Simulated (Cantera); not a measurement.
Feed: 1 mol Ti(NMe2)4, 9.4 mol H2O, a varied amount of H2, at 9.40 mbar.

Equilibrium computed with Cantera from the NASA thermochemical tables; the gas is ideal and each condensed phase is pure. Candidate condensed phases: C, C6H6, C7H8, C8H18, H2O, Ti, TiC, TiN, TiO, TiO2, Ti2O3, Ti3O5, Ti4O7; 139 gas species. The feed counts by its element totals alone. Mutual solubility and eutectic melting of coexisting phases are not modelled. TiN: taken at fixed stoichiometry. Condensed phases not in the tables: Magnéli phases beyond Ti4O7. The numbers say what is thermodynamically allowed, not how fast it happens.

### Question
What condenses at these points (T in K, n(H2) in mol): (1148, 13); (1148, 18); (1323, 18); (1123, 4.2); (1073, 8.7); (1348, 36); (1248, 27); (1073, 18)?

### Answer
| T (K) | n(H2) in mol | condensed phases | Ti condensed (%) |
|---|---|---|---|
| 1148 | 13 | C + Ti3O5 | 100.0 |
| 1148 | 18 | TiN + Ti3O5 | 100.0 |
| 1323 | 18 | TiN + Ti3O5 | 100.0 |
| 1123 | 4.2 | C + Ti4O7 | 100.0 |
| 1073 | 8.7 | C + TiO2 | 100.0 |
| 1348 | 36 | TiN + Ti2O3 + Ti3O5 | 100.0 |
| 1248 | 27 | TiN + Ti3O5 | 100.0 |
| 1073 | 18 | C + Ti4O7 | 100.0 |
